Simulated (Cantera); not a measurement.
**Adiabatic ignition**

An adiabatic, constant-volume homogeneous reactor starts with 2.12 % C2H4, 20.6 % O2, 77.3 % N2, equivalence ratio 0.31, at 1800 K and 1.01 bar.

Cantera simulation using GRI-Mech 3.0 (53 species, 325 reactions); the numbers are that mechanism's predictions, not measurements. GRI-Mech 3.0 was tuned for natural gas; its chemistry of ethylene as a main component is partial and can be far from experiment.

```
t (s)     T (K)  P (bar)   x C2H4   x O2     x C2H     x HCO    x H2O
--------  -----  -------  -------  -----  --------  --------  -------
1.00e-6    1800     1.01   0.0212  0.206    <1e-12   7.06e-9  2.14e-8
2.78e-6    1800     1.01   0.0212  0.206  2.08e-11   3.80e-8  4.28e-7
7.74e-6    1800     1.01   0.0210  0.205   2.03e-9   1.10e-6  2.27e-5
2.15e-5    2217     1.29  5.01e-7  0.148   7.11e-9   2.43e-6   0.0328
6.00e-5    2316     1.34   <1e-12  0.133    <1e-12   6.44e-9   0.0308
0.000167   2461     1.41   <1e-12  0.136    <1e-12   2.22e-9   0.0336
0.000464   2567     1.46   <1e-12  0.137    <1e-12  7.80e-10   0.0361
0.00129    2575     1.46   <1e-12  0.136    <1e-12  6.56e-10   0.0365
0.00360    2565     1.46   <1e-12  0.134    <1e-12  6.06e-10   0.0367
0.0100     2552     1.45   <1e-12  0.130    <1e-12  5.45e-10   0.0370
0.0278     2547     1.44   <1e-12  0.129    <1e-12  5.20e-10   0.0371
0.0775     2546     1.44   <1e-12  0.129    <1e-12  5.19e-10   0.0371
0.216      2546     1.44   <1e-12  0.129    <1e-12  5.19e-10   0.0371
0.600      2546     1.44   <1e-12  0.129    <1e-12  5.19e-10   0.0371
```
x: mole fraction; the columns are a selection and need not sum to one.

The time of steepest temperature rise comes out as 17.8 µs. The temperature at 0.600 s is 2546 K and the equilibrium temperature comes out as 2546 K. The x(C2H4) at 0.600 s is <1e-12 (gas-phase equilibrium <1e-12), the x(O2) at 0.600 s comes out as 0.129 (gas-phase equilibrium 0.129) and the x(C2H) at 0.600 s is <1e-12 (gas-phase equilibrium <1e-12).
